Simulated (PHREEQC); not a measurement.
# Sulfide liquor: speciation

Dissolve 2.2 mmol/kgw H2S, 4.3 mmol/kgw HCl and 22 mmol/kgw NaAsO2 at 25 °C. Closed to the air; pH follows from the charge balance.

Equilibrium calculation in PHREEQC: ion-association model, wateq4f.dat.

Each row changes one thing in this solution. No solid was allowed to form.

```tsv
case	pH	ionic strength (mol/kgw)	H2AsO3- (mol/kgw)	H3AsO3 (mol/kgw)	HAsO3-2 (mol/kgw)	SI of Arsenolite (As2O3)
as made	9.66	0.0220	0.0165	0.00439	2.33e-7	-3.33
H2S left out	9.69	0.0220	0.0176	0.00436	2.67e-7	-3.34
diluted 100-fold with water	9.38	0.000220	0.000136	7.91e-5	6.79e-10	-6.82
temperature from 25 to 75 °C	8.95	0.0220	0.0164	0.00452	2.95e-7	-4.06
H2S from 0.0022 to 0.00242 mol/kgw	9.66	0.0220	0.0164	0.00439	2.30e-7	-3.33
0.0025 mol/kgw LiOH added	10.05	0.0245	___	0.00201	6.73e-7	-4.01
HCl left out	10.57	0.0220	0.0204	0.000672	___	-4.96
HCl from 0.0043 to 0.00043 mol/kgw	10.43	0.0220	0.0201	___	1.64e-6	-4.69
diluted 5-fold with water	9.66	0.00440	0.00326	0.000940	3.66e-8	-4.67
```

Problem. What belongs in the gaps?

Solution. 
- 0.0025 mol/kgw LiOH added, H2AsO3- (mol/kgw): 0.0189
- HCl left out, HAsO3-2 (mol/kgw): 2.30e-6
- HCl from 0.0043 to 0.00043 mol/kgw, H3AsO3 (mol/kgw): 0.000919

At this temperature some constants are extrapolated from 25 °C, and those without enthalpy data are left unchanged. The polysulfide entries of wateq4f.dat were taken out for this run.
